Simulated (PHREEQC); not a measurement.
PHREEQC input (ion-association model, phreeqc.dat):

```
SOLUTION 1
  temp 25
  units mmol/kgw
  pH 7 charge
  S(6) 1.7
END
```

Output (species under 1e-12 mol/kgw left out):

```
Initial solution 1.

-----------------------------Solution composition------------------------------

	Elements           Molality       Moles

	S(6)              1.700e-03   1.700e-03

----------------------------Description of solution----------------------------

                                       pH  =   2.539      Charge balance
                                       pe  =   4.000
    Specific Conductance (µS/cm,  25°C)  = 1243
                        Density (g/cm³)  =   0.99718
                               Volume (L)  =   1.00300
                        Activity of water  =   1.000
                 Ionic strength (mol/kgw)  =   4.470e-03
                       Mass of water (kg)  =   1.000e+00
                 Total alkalinity (eq/kg)  =  -3.400e-03
                       Temperature (°C)  =  25.00
                  Electrical balance (eq)  =   4.337e-19
 Percent error, 100*(Cat-|An|)/(Cat+|An|)  =   0.00
                               Iterations  =   8
                                  Total H  = 1.110158e+02
                                  Total O  = 5.551302e+01

----------------------------Distribution of species----------------------------

                                               Log       Log       Log    mole V
   Species          Molality    Activity  Molality  Activity     Gamma  cm³/mol

   H+              3.085e-03   2.889e-03    -2.511    -2.539    -0.028      0.00
   OH-             3.768e-12   3.503e-12   -11.424   -11.456    -0.032     -4.07
   H2O             5.551e+01   9.999e-01     1.744    -0.000     0.000     18.07
S(6)          1.700e-03
   SO4-2           1.385e-03   1.043e-03    -2.859    -2.982    -0.123     14.65
   HSO4-           3.149e-04   2.931e-04    -3.502    -3.533    -0.031     40.31

------------------------------Saturation indices-------------------------------

  Phase               SI** log IAP   log K(298 K,   1 atm)

  H2(g)           -13.13    -16.23   -3.10  H2
  H2O(g)           -1.50     -0.00    1.50  H2O
  O2(g)           -57.03    -59.92   -2.89  O2

**For a gas, SI = log10(fugacity). Fugacity = pressure * phi / 1 atm.
  For ideal gases, phi = 1.
```

No solid was allowed to form. Complexes and solids missing from the database can't appear. Rows of some solids may be left out of the saturation table. The pe isn't typed and stays at its default of 4, so the indices of metals, sulfur and redox gases mean little.
